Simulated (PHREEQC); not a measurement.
PHREEQC input (ion-association model, wateq4f.dat):

```
SOLUTION_MASTER_SPECIES
  An  An-  0  An  62.0  # stands for a non-complexing anion
SOLUTION_SPECIES
  An- = An-
    -log_k 0
    -gamma 3.0 0
PHASES
  Fix_H+
    H+ = H+
    -log_k 0
SOLUTION 1
  temp 25
  units mmol/kgw
  pH 7 charge
  Cl 7.2
  Cd 3.6
  F 0.088
  Na 50.088
  B 0.38
  An 50
END
SELECTED_OUTPUT 1
  -reset false
  -pH true
  -pe true
  -ionic_strength true
  -water true
  -totals B Cd Cl F Na
  -molalities Hfo_wOH Hfo_wOH2+ Hfo_wO- Hfo_sOH Hfo_sOH2+ Hfo_sO- Hfo_sOCd+ Hfo_wOCd+ Hfo_wF Hfo_wOHF-
    Hfo_wH2BO3
  -saturation_indices Cd(OH)2 CdOHCl Halite CdF2
USER_PUNCH 1
  -headings sigma psi
  10 PUNCH EDL("sigma", "Hfo"), EDL("psi", "Hfo")
PRINT
  -reset false
USE solution 1
SURFACE 1
  Hfo_wOH 0.0047191 600 2.1
  Hfo_sOH 0.000117978
EQUILIBRIUM_PHASES 1
  Fix_H+ -4 HAn 10
    -force_equality true
  O2(g) -0.68 10
END
# ... the last block is repeated for the other 16 points of pH, with NaOH or the acid as the point needs
```

Selected output (columns that matter, 16 of 17 rows; pH added in front):

```
pH	mu	B	Cd	Cl	F	Na	m_Hfo_wOH	m_Hfo_wOH2+	si_Cd(OH)2	si_CdOHCl	si_Halite	si_CdF2	sigma	psi
4	0.061422	0.00037868	0.0035982	0.0072	2.2572e-06	0.050088	0.00081978	0.0038082	-8.5652	-4.7233	-5.262	-11.546	0.29714	0.15517
4.38	0.061076	0.00037792	0.0035915	0.0072	2.6559e-06	0.050088	0.0012987	0.0033212	-7.8055	-4.3433	-5.2616	-11.351	0.25764	0.14802
4.75	0.060709	0.00037711	0.0035687	0.0072	3.4639e-06	0.050088	0.0018069	0.0027973	-7.0677	-3.9751	-5.2609	-11.099	0.21534	0.13903
5.12	0.060314	0.00037635	0.0035252	0.0072	4.8674e-06	0.050088	0.0022931	0.0022835	-6.3325	-3.6092	-5.26	-10.798	0.17439	0.12848
5.5	0.05995	0.00037568	0.0034831	0.0072	7.3179e-06	0.050088	0.002716	0.0018112	-5.5772	-3.2332	-5.2591	-10.443	0.13661	0.1163
5.88	0.059589	0.00037519	0.0034262	0.0072	1.1406e-05	0.050088	0.0030267	0.0014018	-4.8239	-2.859	-5.258	-10.062	0.10476	0.10319
6.25	0.058995	0.00037496	0.0032589	0.0072	1.7308e-05	0.050088	0.0031805	0.0010091	-4.1052	-2.5078	-5.2552	-9.7191	0.081335	0.091015
6.62	0.058398	0.00037513	0.0028621	0.0071999	2.4102e-05	0.050616	0.0030766	0.00057911	-3.4219	-2.1889	-5.2448	-9.4858	0.067819	0.082541
7.38	0.057842	0.00037706	0.0018004	0.0071996	4.0279e-05	0.052867	0.0018634	7.5941e-05	-2.1064	-1.6189	-5.211	-9.2403	0.059845	0.076892
7.75	0.057652	0.00037819	0.0014123	0.0071995	5.2401e-05	0.0537	0.0011647	2.1803e-05	-1.4743	-1.3514	-5.1987	-9.1182	0.057345	0.074992
8.12	0.057543	0.00037903	0.0011506	0.0071995	6.5342e-05	0.054294	0.00064383	5.5384e-06	-0.8275	-1.0711	-5.1904	-9.0187	0.054955	0.07308
8.5	0.0575	0.00037956	0.00099527	0.0071994	7.5864e-05	0.054697	0.00031708	1.2113e-06	-0.1393	-0.7612	-5.1854	-8.9603	0.053009	0.071455
8.88	0.057499	0.00037982	0.00091901	0.0071994	8.2225e-05	0.054984	0.00014667	2.4603e-07	0.566	-0.4357	-5.1831	-8.9447	0.051469	0.070121
9.25	0.0575	0.00037992	0.00089039	0.0071994	8.537e-05	0.055237	6.8061e-05	5.1602e-08	1.2492	-0.1241	-5.1826	-8.9686	0.049794	0.068635
9.62	0.057459	0.00037995	0.00089002	0.0071993	8.6834e-05	0.055527	3.2494e-05	1.1555e-08	1.8991	0.1525	-5.1837	-9.0434	0.047118	0.066197
10	0.057394	0.00037996	0.00091271	0.0071993	8.7496e-05	0.055925	1.6475e-05	2.9157e-09	2.4933	0.3624	-5.1849	-9.2019	0.042413	0.061646
```

Along this series the solution becomes supersaturated in solids that the run did not let form, among them Cd(OH)2, CdOHCl. Complexes and solids missing from the database can't appear. Real BF4- forms and hydrolyses slowly; the run takes it at equilibrium.
